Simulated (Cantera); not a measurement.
What does this Cantera script print?

```python
import numpy as np
import cantera as ct

gas = ct.Solution("gri30.yaml")
gas.TPX = 1575, 101325, {'C2H4': 0.024, 'O2': 0.0018, 'N2': 1}
inlet = ct.Reservoir(gas, clone=True)

reactor = ct.IdealGasConstPressureReactor(gas, energy="off", clone=False)
exhaust = ct.Reservoir(gas, clone=True)
tau = [0.41, 0.23, 0.13, 0.071, 0.04, 0.022, 0.012, 0.0069, 0.0039][0]
for a, b in ((inlet, reactor), (reactor, exhaust)):
    ct.MassFlowController(a, b, mdot=lambda t: reactor.mass / tau)
net = ct.ReactorNet([reactor])
show = ['C2H4', 'O2', 'HCO', 'CH4', 'CH2O', 'CH3']

rows = []
print(f"{'tau/s':>10s}{'T/K':>9s}" + "".join(f"{s:>11s}" for s in show))
for tau in [0.41, 0.23, 0.13, 0.071, 0.04, 0.022, 0.012, 0.0069, 0.0039]:
    net.initial_time = 0.0
    net.advance(30 * tau)
    before = gas.X
    net.advance(40 * tau)
    drift = np.max(np.abs(gas.X - before) / (gas.X + 1e-9))
    rows.append([gas.T, *gas[show].X, drift])
    print(f"{tau:10.3e}{gas.T:9.1f}" + "".join(f"{x:11.3e}" for x in gas[show].X))
```

Result:

```
     tau/s      T/K       C2H4         O2        HCO        CH4       CH2O        CH3
 4.100e-01   1575.0  2.345e-04  4.194e-05  1.361e-10  8.682e-04  5.824e-08  1.078e-05
 2.300e-01   1575.0  3.160e-04  5.956e-05  2.321e-10  8.607e-04  8.982e-08  1.314e-05
 1.300e-01   1575.0  4.287e-04  8.247e-05  4.083e-10  8.478e-04  1.378e-07  1.607e-05
 7.100e-02   1575.0  5.981e-04  1.145e-04  7.672e-10  8.315e-04  2.188e-07  1.995e-05
 4.000e-02   1575.0  8.285e-04  1.545e-04  1.432e-09  8.150e-04  3.449e-07  2.446e-05
 2.200e-02   1575.0  1.177e-03  2.086e-04  2.803e-09  7.961e-04  5.655e-07  3.005e-05
 1.200e-02   1575.0  1.704e-03  2.795e-04  5.635e-09  7.726e-04  9.560e-07  3.657e-05
 6.900e-03   1575.0  2.420e-03  3.607e-04  1.075e-08  7.427e-04  1.575e-06  4.305e-05
 3.900e-03   1575.0  3.514e-03  4.621e-04  2.087e-08  6.964e-04  2.674e-06  4.987e-05
```

Model: GRI-Mech 3.0 (53 species, 325 reactions), integrated in Cantera. GRI-Mech 3.0 was tuned for natural gas; its chemistry of ethylene as a main component is partial and can be far from experiment. GRI-Mech 3.0 stops at C3 and has no aromatics, soot or wall deposition, so with more carbon than oxygen in the feed, carbon stays in small species such as C2H2 where larger ones or solid carbon would form.
